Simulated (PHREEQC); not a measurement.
Leach liquor with arsenic or selenium liquor: an equilibrium model

Solution A (1.4 mmol/kgw HCl and 0.074 mmol/kgw MnSO4) is mixed with solution B (0.0037 mol H3AsO3, 0.0011 mol NH3 and 0.022 mol NaCl per kg of water) at 20 °C; shares are by mass of water, 1 kg in all. No oxygen is let in. CO2 from the air is kept out. The run lets Pyrochroite, Arsenolite, Halite, Mirabilite precipitate or redissolve, and no other solid.

The series has 21 steps of share of solution B, from 0 to 1.

The numbers come from PHREEQC with the ion-association model, wateq4f.dat.

Question: Between which two steps does the pH jump most, and from what to what?

Answer: Between share of solution B = 0.55 and 0.6: from 4.65 to 7.78.

Species that the database lacks are ignored.
